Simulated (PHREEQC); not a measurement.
Part of a PHREEQC output (Pitzer model, pitzer.dat) (species under 1e-09 mol/kgw left out):

```
Initial solution 1.

-----------------------------Solution composition------------------------------

	Elements           Molality       Moles

	Mg                6.700e-01   6.700e-01
	S(6)              8.300e-01   8.300e-01

----------------------------Description of solution----------------------------

                                       pH  =   1.082      Charge balance
                                       pe  =   4.000
    Specific Conductance (µS/cm,  20°C)  = 57514
                        Density (g/cm³)  =   1.08440
                               Volume (L)  =   1.01101
                        Activity of water  =   0.981
                 Ionic strength (mol/kgw)  =   2.768e+00
                       Mass of water (kg)  =   1.000e+00
                 Total alkalinity (eq/kg)  =  -3.200e-01
                       Temperature (°C)  =  20.00
                  Electrical balance (eq)  =  -6.830e-10
 Percent error, 100*(Cat-|An|)/(Cat+|An|)  =  -0.00
                               Iterations  =  20
                         Gamma iterations  =   5
                      Osmotic coefficient  =   0.65007
                         Density of water  =   0.99820
                                  Total H  = 1.113324e+02
                                  Total O  = 5.882622e+01

----------------------------Distribution of species----------------------------

                                                    MacInnes  MacInnes
                                MacInnes       Log       Log       Log    mole V
   Species          Molality    Activity  Molality  Activity     Gamma  cm³/mol

   H+              1.240e-01   8.273e-02    -0.907    -1.082    -0.176      0.00
   H2O             5.551e+01   9.812e-01     1.744    -0.008     0.000     18.05
Mg            6.700e-01
   Mg+2            6.700e-01   1.156e-01    -0.174    -0.937    -0.763    -19.13
S(6)          8.300e-01
   SO4-2           6.340e-01   1.857e-02    -0.198    -1.731    -1.533     22.01
   HSO4-           1.960e-01   1.275e-01    -0.708    -0.895    -0.187     41.19

------------------------------Saturation indices-------------------------------

  Phase               SI** log IAP   log K(293 K,   1 atm)

  Brucite         -16.18    -27.12  -10.94  Mg(OH)2
  Epsomite         -0.84     -2.73   -1.89  MgSO4:7H2O
  H2O(g)           -1.64     -0.01    1.63  H2O
  Hexahydrite      -1.16     -2.72   -1.55  MgSO4:6H2O
  Kieserite        -2.49     -2.68   -0.18  MgSO4:H2O
  Leonhardite      -1.81     -2.70   -0.89  MgSO4:4H2O
  Pentahydrite     -1.42     -2.71   -1.28  MgSO4:5H2O

**For a gas, SI = log10(fugacity). Fugacity = pressure * phi / 1 atm.
  For ideal gases, phi = 1.
```

### Question
What share of the S does its main species hold, and what mean charge does dissolved S carry?

### Answer
SO4-2 holds 76 % of the S; over all its species the charge per S is -1.76.

This is a speciation only: nothing precipitates in the calculation. Complexes and solids missing from the database can't appear. In brines, pH and single-ion activities rest on the MacInnes convention. Rows of some solids may be left out of the saturation table. The pe isn't typed and stays at its default of 4, so the indices of metals, sulfur and redox gases mean little.
